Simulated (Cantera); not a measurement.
An isothermal, constant-pressure homogeneous reactor starts with C2H4 : O2 : N2 = 0.019 : 0.0041 : 1 (molar parts), equivalence ratio 14, at 1275 K and 500000 Pa. Integrator tolerance rtol = 1e-08.

Cantera simulation using GRI-Mech 3.0 (53 species, 325 reactions); the numbers are that mechanism's predictions, not measurements. GRI-Mech 3.0 was tuned for natural gas; its chemistry of ethylene as a main component is partial and can be far from experiment. GRI-Mech 3.0 stops at C3 and has no aromatics, soot or wall deposition, so with more carbon than oxygen in the feed, carbon stays in small species such as C2H2 where larger ones or solid carbon would form.

Q: What does this change do: temperature 1275 to 1550 K?

A: 
| quantity | before | after |
|---|---|---|
| x(C2H4) at 6.00 s | 0.00270 (gas-phase equilibrium 0.000582) | 0.000235 (gas-phase equilibrium 4.14e-5) |
| x(O2) at 6.00 s | <1e-12 (gas-phase equilibrium <1e-12) | <1e-12 (gas-phase equilibrium <1e-12) |
| x(NO) at 6.00 s | 9.50e-12 (gas-phase equilibrium <1e-12) | 1.55e-10 (gas-phase equilibrium <1e-12) |
| x(N2O) at 6.00 s | <1e-12 (gas-phase equilibrium <1e-12) | <1e-12 (gas-phase equilibrium <1e-12) |
| x(H2O) at 6.00 s | 0.00142 (gas-phase equilibrium 9.52e-9) | 0.000643 (gas-phase equilibrium 1.26e-8) |

Q: What does this change do: temperature 1275 to 1575 K?

A: 
| quantity | before | after |
|---|---|---|
| x(C2H4) at 6.00 s | 0.00270 (gas-phase equilibrium 0.000582) | 0.000193 (gas-phase equilibrium 3.23e-5) |
| x(O2) at 6.00 s | <1e-12 (gas-phase equilibrium <1e-12) | <1e-12 (gas-phase equilibrium <1e-12) |
| x(NO) at 6.00 s | 9.50e-12 (gas-phase equilibrium <1e-12) | 1.99e-10 (gas-phase equilibrium <1e-12) |
| x(N2O) at 6.00 s | <1e-12 (gas-phase equilibrium <1e-12) | <1e-12 (gas-phase equilibrium <1e-12) |
| x(H2O) at 6.00 s | 0.00142 (gas-phase equilibrium 9.52e-9) | 0.000400 (gas-phase equilibrium 1.25e-8) |
